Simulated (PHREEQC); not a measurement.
**Ultrapure water in contact with air or piping: speciation**

Model water analysis in mg/kgw, 25 °C, pH 6.82, pe -0.4:

```json
[
 {"constituent": "Na", "mg/kgw": "0.118"},
 {"constituent": "K", "mg/kgw": "0.141"},
 {"constituent": "Ca", "mg/kgw": "0.39"},
 {"constituent": "Mg", "mg/kgw": "0.216"},
 {"constituent": "Cl", "mg/kgw": "0.682"},
 {"constituent": "S(6) as SO4", "mg/kgw": "0.469"},
 {"constituent": "Alkalinity as HCO3", "mg/kgw": "1.02"},
 {"constituent": "Br", "mg/kgw": "0.0353"},
 {"constituent": "Fe(2)", "mg/kgw": "0.0704"},
 {"constituent": "F", "mg/kgw": "0.0211"},
 {"constituent": "Ba", "mg/kgw": "0.0415"}
]
```

Valence states are taken as typed.

Equilibrium calculation in PHREEQC: ion-association model, wateq4f.dat.

Each row changes one thing in this solution. This is a speciation only: nothing precipitates in the calculation.

```tsv
case	HCO3- (mol/kgw)	CO2 (mol/kgw)	MgSO4 (mol/kgw)	CaSO4 (mol/kgw)	CO3-2 (mol/kgw)	FeOH+ (mol/kgw)	SI of Barite (BaSO4)	SI of Siderite (FeCO3)
as made	1.68e-5	5.66e-6	9.34e-9	8.71e-9	5.36e-9	2.54e-9	-1.90	-3.32
Alkalinity from 1.02 to 2.04 mg/kgw	3.35e-5	1.13e-5	9.30e-9	8.67e-9	1.07e-8	2.54e-9	-1.90	-3.02
Fe(2) from 0.0704 to 0.141 mg/kgw	1.68e-5	5.65e-6	9.33e-9	8.70e-9	5.36e-9	5.10e-9	-1.90	-3.02
all concentrations times 4 at the same typed pH	6.68e-5	2.23e-5	1.37e-7	1.27e-7	2.19e-8	9.84e-9	-0.73	-2.14
```

Species that the database lacks are ignored. Fluoro complexes past AlF4- and FeF3 are missing from the database.
